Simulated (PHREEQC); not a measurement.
HNO3 is added in steps, without added water, to 1 kg of water holding 0.1 mol NaH2PO4, 0.019 mol Na2CO3 and 0.0032 mol NaCl, at 20 °C. O2 is buffered at 0.21 atm. The system is closed to CO2. Only these solids could form: Halite.

Base run: PHREEQC, ion-association model, phreeqc.dat. Each further column changes one thing. The table gives HCO3- (mol/kgw).

```csv
HNO3 added (mol),base,database wateq4f.dat,all activity coefficients set to 1,metal-ligand complexes left out,Davies equation for every ion
0,0.0106,0.0106,0.0117,0.0112,0.0107
0.006562,0.00934,0.00935,0.0105,0.00990,0.00943
0.01094,0.00839,0.00840,0.00952,0.00891,0.00847
0.0175,0.00678,0.00679,0.00781,0.00722,0.00685
0.02406,0.00492,0.00493,0.00576,0.00525,0.00498
0.02844,0.00353,0.00354,0.00417,0.00378,0.00357
0.035,0.00122,0.00122,0.00144,0.00130,0.00123
0.04156,3.24e-5,3.24e-5,3.10e-5,3.24e-5,3.26e-5
0.04594,1.43e-5,1.43e-5,1.36e-5,1.43e-5,1.44e-5
0.0525,7.42e-6,7.42e-6,7.02e-6,7.42e-6,7.49e-6
0.05906,4.82e-6,4.82e-6,4.53e-6,4.82e-6,4.87e-6
0.06344,3.84e-6,3.84e-6,3.58e-6,3.84e-6,3.88e-6
0.07,2.87e-6,2.87e-6,2.65e-6,2.87e-6,2.90e-6
```

 H3PO4, which wateq4f.dat lacks, is added to it with the constant of phreeqc.dat. phreeqc.dat and wateq4f.dat share most of their constants, so their agreement is no independent check. Solids allowed in the column 'database wateq4f.dat': Halite, Nahcolite, Natron.
